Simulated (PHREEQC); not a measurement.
Part of a PHREEQC output (ion-association model, phreeqc.dat) (species under 1e-09 mol/kgw left out):

```
Initial solution 1.

-----------------------------Solution composition------------------------------

	Elements           Molality       Moles

	F                 1.300e-03   1.300e-03
	K                 3.600e-02   3.600e-02
	P                 1.800e-02   1.800e-02

----------------------------Description of solution----------------------------

                                       pH  =   8.060      Charge balance
                                       pe  =   4.000
    Specific Conductance (µS/cm,  20°C)  = 3234
                        Density (g/cm³)  =   1.00086
                               Volume (L)  =   1.00230
                        Activity of water  =   0.999
                 Ionic strength (mol/kgw)  =   5.169e-02
                       Mass of water (kg)  =   1.000e+00
                 Total alkalinity (eq/kg)  =   1.670e-02
                       Temperature (°C)  =  20.00
                  Electrical balance (eq)  =  -1.295e-16
 Percent error, 100*(Cat-|An|)/(Cat+|An|)  =  -0.00
                               Iterations  =   8
                                  Total H  = 1.110317e+02
                                  Total O  = 5.557822e+01

----------------------------Distribution of species----------------------------

                                               Log       Log       Log    mole V
   Species          Molality    Activity  Molality  Activity     Gamma  cm³/mol

   OH-             9.697e-07   7.860e-07    -6.013    -6.105    -0.091     -4.10
   H+              1.020e-08   8.701e-09    -7.992    -8.060    -0.069      0.00
   H2O             5.551e+01   9.991e-01     1.744    -0.000     0.000     18.05
F             1.300e-03
   F-              1.300e-03   1.054e-03    -2.886    -2.977    -0.091     -1.21
   HF              1.243e-08   1.258e-08    -7.906    -7.900     0.005     12.26
K             3.600e-02
   K+              3.549e-02   2.882e-02    -1.450    -1.540    -0.090      8.99
   KHPO4-          5.079e-04   4.205e-04    -3.294    -3.376    -0.082     38.72
P             1.800e-02
   HPO4-2          1.619e-02   7.483e-03    -1.791    -2.126    -0.335      7.56
   H2PO4-          1.303e-03   1.079e-03    -2.885    -2.967    -0.082     33.55
   KHPO4-          5.079e-04   4.205e-04    -3.294    -3.376    -0.082     38.72
   PO4-3           2.196e-06   3.502e-07    -5.658    -6.456    -0.797    -21.27
   H3PO4           1.285e-09   1.301e-09    -8.891    -8.886     0.005     47.12

------------------------------Saturation indices-------------------------------

  Phase               SI** log IAP   log K(293 K,   1 atm)

  H2(g)           -24.16    -27.25   -3.09  H2
  H2O(g)           -1.63     -0.00    1.63  H2O
  O2(g)           -36.67    -39.52   -2.85  O2

**For a gas, SI = log10(fugacity). Fugacity = pressure * phi / 1 atm.
  For ideal gases, phi = 1.
```

### Question
What share of the K does its main species hold, and what mean charge does dissolved K carry?

### Answer
K+ holds 99 % of the K; over all its species the charge per K is 0.97.

No solid was allowed to form. Rows of some solids may be left out of the saturation table. The pe isn't typed and stays at its default of 4, so the indices of metals, sulfur and redox gases mean little.
